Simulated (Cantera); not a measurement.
A Cantera script and what it prints.

```python
import numpy as np
import cantera as ct

gas_names = """
    C CCL CCL2 CCL3 CCL4 CH CHCL CHCL3 CH2 CH2CL2 CH3 CH3CL CH4 C2 C2CL2 C2CL4 C2CL6 C2H C2HCL
    C2H2,acetylene C2H2,vinylidene C2H3,vinyl C2H4 C2H5 C2H6 C3 C3H3,propargyl C3H4,allene C3H4,propyne
    C3H4,cyclo- C3H5,allyl C3H6,propylene C3H6,cyclo- C3H7,n-propyl C3H7,i-propyl C3H8 C4 C4H2
    C4H4,1,3-cyclo- C4H6,butadiene C4H6,2-butyne C4H6,cyclo- C4H8,1-butene C4H8,cis2-buten
    C4H8,tr2-butene C4H8,isobutene C4H8,cyclo- C4H9,n-butyl C4H9,i-butyl C4H9,s-butyl C4H9,t-butyl
    C4H10,isobutane C4H10,n-butane C5 C5H6,1,3cyclo- C5H8,cyclo- C5H10,1-pentene C5H10,cyclo-
    C5H11,pentyl C5H11,t-pentyl C5H12,n-pentane C5H12,i-pentane CH3C(CH3)2CH3 C6H2 C6H5,phenyl C6H6
    C6H10,cyclo- C6H12,1-hexene C6H12,cyclo- C6H13,n-hexyl C7H7,benzyl C7H8 C7H14,1-heptene
    C7H15,n-heptyl C7H16,n-heptane C8H8,styrene C8H10,ethylbenz C8H16,1-octene C8H17,n-octyl
    C8H18,isooctane C8H18,n-octane C9H19,n-nonyl C10H8,naphthale C10H21,n-decyl C12H9,o-bipheny
    C12H10,bipheny CL CL2 H HCL H2
""".split()
cond_names = """
    C(gr) C6H6(L) C7H8(L) C8H18(L),n-octa
""".split()


def load(file, names, dense=False):
    # The tables refer to 1 bar. Condensed volumes are neglected.
    table = {s.name: s for s in ct.Species.list_from_file(file)}
    out = []
    for n in names:
        d = dict(table[n].input_data)
        d["thermo"] = dict(d["thermo"], **{"reference-pressure": 1e5})
        if dense:
            d["equation-of-state"] = {"model": "constant-volume", "density": "1e6 g/cm^3"}
        out.append(ct.Species.from_dict(d))
    return out


gas = ct.Solution(thermo="ideal-gas", species=load("nasa_gas.yaml", gas_names))
cond = {s.name: ct.Solution(thermo="fixed-stoichiometry", species=[s], name=s.name)
        for s in load("nasa_condensed.yaml", cond_names, dense=True)}
atoms = {
    'CH3Cl': {'C': 1, 'H': 3, 'CL': 1},
    'CH4': {'C': 1, 'H': 4},
}
top_T = {'C(gr)': 4500}  # K; cautious upper limits of use, not melting points


def equilibrate(T, P, feed):
    n = {}
    for name, mol in feed.items():
        for a, k in atoms[name].items():
            n[a] = n.get(a, 0.0) + k * mol
    gas.TPX = T, P, n
    mass = sum(n.values()) * gas.mean_molecular_weight
    gas.equilibrate("TP")
    valid = [c for c in cond.values() if c.min_temp <= T <= top_T.get(c.name, c.max_temp)]
    mix = ct.Mixture([(gas, mass / gas.mean_molecular_weight)] + [(c, 0.0) for c in valid])
    mix.T, mix.P = T, P
    mix.equilibrate("TP", solver="vcs", rtol=1e-11, max_steps=5000)
    return mix


results = []
feed = {'CH3Cl': 1, 'CH4': 1.1}  # mol
P = 95000  # Pa
for T in [2400, 2450, 2500, 2550, 2600, 2650, 2700, 2750, 2800, 2850]:
    mix = equilibrate(T, P, feed)
    results.append((T, P, feed, dict(zip(mix.species_names, mix.species_moles))))

top = {s: max(r[3][s] / sum(r[3][g] for g in gas_names) for r in results) for s in gas_names}
cols = sorted((s for s in top if top[s] > 1e-06), key=lambda s: -top[s])[:8]
seen = [c for c in cond_names if any(r[3].get(c, 0) > 1e-12 for r in results)]
print("log10 of partial pressures in bar; condensed amounts in mol")
print(f"{'T/K':>10s}" + "".join(f"{s[:9]:>10s}" for s in cols + seen))
for T, P, feed, n in results:
    ng = sum(n[g] for g in gas_names)
    print(f"{T:10.4g}" + "".join(f"{np.log10(max(n[s] / ng * P / 1e5, 1e-99)):10.3f}" for s in cols)
          + "".join(f"{n.get(c, 0):10.4g}" for c in seen))
```

It prints:

```
log10 of partial pressures in bar; condensed amounts in mol
       T/K        H2       HCL         H C2H2,acet        CL       C2H      C4H2     C2HCL     C(gr)
      2400    -0.150    -0.655    -1.874    -2.307    -2.525    -5.270    -4.849    -4.826     2.055
      2450    -0.153    -0.658    -1.774    -2.212    -2.427    -5.024    -4.656    -4.693     2.044
      2500    -0.156    -0.661    -1.678    -2.122    -2.333    -4.787    -4.472    -4.567     2.031
      2550    -0.160    -0.664    -1.586    -2.036    -2.243    -4.561    -4.295    -4.447     2.015
      2600    -0.164    -0.668    -1.498    -1.954    -2.157    -4.343    -4.127    -4.331     1.997
      2650    -0.169    -0.673    -1.414    -1.876    -2.074    -4.135    -3.966    -4.222     1.975
      2700    -0.175    -0.679    -1.333    -1.803    -1.995    -3.935    -3.812    -4.117     1.951
      2750    -0.182    -0.686    -1.256    -1.733    -1.919    -3.742    -3.665    -4.018     1.923
      2800    -0.190    -0.694    -1.182    -1.667    -1.847    -3.558    -3.524    -3.923      1.89
      2850    -0.199    -0.703    -1.112    -1.605    -1.778    -3.381    -3.391    -3.834     1.854
```

Cantera equilibrium calculation (NASA polynomials, part measured and part estimated; ideal gas, pure solids and liquids).
